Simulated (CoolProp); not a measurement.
A single-stage vapour-compression cycle with the fluid: evaporating at 234.15 K (dew point), condensing at 301.15 K (bubble point), superheat 10 K, subcooling 2 K, compressor efficiency 0.8, no pressure losses. The same conditions are run with several fluids, on thermodynamics alone (safety and materials aside).

Model: reference Helmholtz-energy equation of state of each fluid (ammonia: Gao 2020; R407C: Lemmon 2003; R1234yf: Lemmon 2022; R115: Lemmon 2016; cis-2-butene: Lemmon 2005; R227EA: Lemmon 2016), in CoolProp. Blends and air are pseudo-pure fits.

Problem. Rank ammonia, R407C, R1234yf, R115, cis-2-butene, R227EA by cooling COP, highest first.

Solution. cis-2-butene (2.23), ammonia (2.05), R1234yf (1.96), R227EA (1.85), R407C (1.81), R115 (1.78)

```json
[
 {"fluid": "ammonia", "pressure ratio": "14.5", "discharge temperature (K)": "490.7", "refrigerating effect (kJ/kg)": "1110", "volumetric capacity (kJ/m³)": "717"},
 {"fluid": "R407C", "pressure ratio": "14.3", "discharge temperature (K)": "362.4", "refrigerating effect (kJ/kg)": "158", "volumetric capacity (kJ/m³)": "623"},
 {"fluid": "R1234yf", "pressure ratio": "11.4", "discharge temperature (K)": "320.7", "refrigerating effect (kJ/kg)": "110", "volumetric capacity (kJ/m³)": "416"},
 {"fluid": "R115", "pressure ratio": "9.55", "discharge temperature (K)": "311.1", "refrigerating effect (kJ/kg)": "66.1", "volumetric capacity (kJ/m³)": "534"},
 {"fluid": "cis-2-butene", "pressure ratio": "16.9", "discharge temperature (K)": "350.4", "refrigerating effect (kJ/kg)": "327", "volumetric capacity (kJ/m³)": "127"},
 {"fluid": "R227EA", "pressure ratio": "14.7", "discharge temperature (K)": "307.1", "refrigerating effect (kJ/kg)": "76.4", "volumetric capacity (kJ/m³)": "221"}
]
```
